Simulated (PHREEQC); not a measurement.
30 mol of Barite (BaSO4) is brought to equilibrium with 1 kg of water holding 0.031 mol LiCl, with rising amounts of HCl, at 20 °C. No CO2 enters from the air. The run lets Barite precipitate or redissolve, and no other solid.

Equilibrium calculation in PHREEQC: Pitzer model, pitzer.dat.

| HCl added (mol) | pH | dissolved Ba (mol/kgw) | dissolved S (mol/kgw) | Ba+2 (mol/kgw) | HSO4- (mol/kgw) | SO4-2 (mol/kgw) |
|---|---|---|---|---|---|---|
| 0 | 7.07 | 2.28e-5 | 2.28e-5 | 2.28e-5 | 9.45e-11 | 2.28e-5 |
| 0.417 | 0.44 | 0.000168 | 0.000168 | 0.000168 | 0.000128 | 3.97e-5 |
| 0.833 | 0.06 | 0.000250 | 0.000250 | 0.000250 | 0.000191 | 5.90e-5 |
| 1.25 | -0.20 | 0.000305 | 0.000305 | 0.000305 | 0.000230 | 7.48e-5 |
| 1.67 | -0.42 | 0.000344 | 0.000344 | 0.000344 | 0.000257 | 8.72e-5 |
| 2.08 | -0.61 | 0.000371 | 0.000371 | 0.000371 | 0.000275 | 9.62e-5 |
| 2.5 | -0.78 | 0.000393 | 0.000393 | 0.000393 | 0.000290 | 0.000103 |
| 2.92 | -0.95 | 0.000410 | 0.000410 | 0.000410 | 0.000303 | 0.000108 |
| 3.33 | -1.11 | 0.000426 | 0.000426 | 0.000426 | 0.000315 | 0.000111 |
| 3.75 | -1.27 | 0.000442 | 0.000442 | 0.000442 | 0.000329 | 0.000113 |
| 4.17 | -1.42 | 0.000459 | 0.000459 | 0.000459 | 0.000345 | 0.000114 |
| 4.58 | -1.56 | 0.000479 | 0.000479 | 0.000479 | 0.000364 | 0.000115 |
| 5 | -1.71 | 0.000503 | 0.000503 | 0.000503 | 0.000388 | 0.000115 |

Complexes and solids missing from the database can't appear. In brines, pH and single-ion activities rest on the MacInnes convention.
